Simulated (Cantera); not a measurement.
Cantera run, input and output.

```python
import numpy as np
import cantera as ct

gas = ct.Solution("gri30.yaml")
gas.TPX = 650, 46000, {'C2H4': 1, 'O2': 3.49, 'N2': 13.1}
flame = ct.FreeFlame(gas, width=0.069)
flame.set_refine_criteria(ratio=3, slope=0.08, curve=0.16)
flame.transport_model = "unity-Lewis-number"
flame.solve(loglevel=0, auto=True)
z, T = flame.grid, flame.T
thick = (T[-1] - T[0]) / np.gradient(T, z).max()
show = ['C2H4', 'O2', 'CO2', 'CH3', 'CO', 'HCN']
print(f"laminar burning velocity  {flame.velocity[0] * 100:.3f} cm/s")
print(f"burnt temperature         {T[-1]:.1f} K")
print(f"thermal thickness         {thick * 1e3:.4f} mm")
print(f"grid points               {len(z)}")
z0 = z[flame.heat_release_rate.argmax()]
print(f"{'z/mm':>9s}{'T/K':>9s}{'u/(m/s)':>9s}" + "".join(f"{s:>11s}" for s in show))
rows = []
for k in (-3, -2, -1.5, -1, -0.5, -0.25, 0, 0.25, 0.5, 1, 2, 4, 8):
    zz = z0 + k * thick
    rows.append([k * thick, np.interp(zz, z, T), np.interp(zz, z, flame.velocity),
                 *(np.interp(zz, z, flame.X[gas.species_index(s)]) for s in show)])
    print(f"{rows[-1][0] * 1e3:9.3f}{rows[-1][1]:9.1f}{rows[-1][2]:9.3f}" + "".join(f"{x:11.3e}" for x in rows[-1][3:]))
```

Result:

```
laminar burning velocity  213.744 cm/s
burnt temperature         2396.4 K
thermal thickness         0.5444 mm
grid points               166
     z/mm      T/K  u/(m/s)       C2H4         O2        CO2        CH3         CO        HCN
   -1.633    650.0    2.138  5.685e-02  1.984e-01  8.662e-07  4.617e-09  3.149e-06  3.753e-11
   -1.089    650.6    2.140  5.682e-02  1.983e-01  1.129e-05  6.008e-08  4.096e-05  4.889e-10
   -0.817    653.1    2.148  5.669e-02  1.981e-01  5.433e-05  2.617e-07  1.966e-04  2.354e-09
   -0.544    671.4    2.210  5.575e-02  1.962e-01  3.855e-04  1.532e-06  1.376e-03  1.670e-08
   -0.272    879.9    2.920  4.479e-02  1.751e-01  4.391e-03  7.828e-05  1.484e-02  1.911e-07
   -0.136   1247.5    4.213  2.475e-02  1.361e-01  1.266e-02  5.484e-04  3.953e-02  5.746e-07
    0.000   1637.2    5.645  5.490e-03  9.130e-02  2.511e-02  5.793e-04  6.423e-02  1.247e-06
    0.136   1811.8    6.292  3.591e-04  6.599e-02  3.738e-02  9.544e-05  6.785e-02  1.236e-06
    0.272   1854.9    6.440  1.030e-05  5.667e-02  4.715e-02  5.817e-06  6.038e-02  5.578e-07
    0.544   1896.1    6.568  7.809e-09  5.043e-02  5.904e-02  2.393e-08  4.889e-02  6.574e-08
    1.089   1954.3    6.742  2.861e-13  4.664e-02  6.738e-02  7.245e-12  4.099e-02  1.276e-09
    2.178   2031.8    6.968  1.127e-19  4.458e-02  7.167e-02  5.061e-16  3.735e-02  3.468e-12
    4.355   2126.0    7.238  2.262e-26  4.248e-02  7.616e-02  1.960e-16  3.365e-02  1.748e-12
```

Cantera simulation using GRI-Mech 3.0 (53 species, 325 reactions); the numbers are that mechanism's predictions, not measurements. GRI-Mech 3.0 was tuned for natural gas; its chemistry of ethylene as a main component is partial and can be far from experiment. Unity Lewis numbers drop preferential diffusion, which matters most where H2 and H carry the flame. Burning velocities carry a grid error of a few per cent, more on coarse grids.
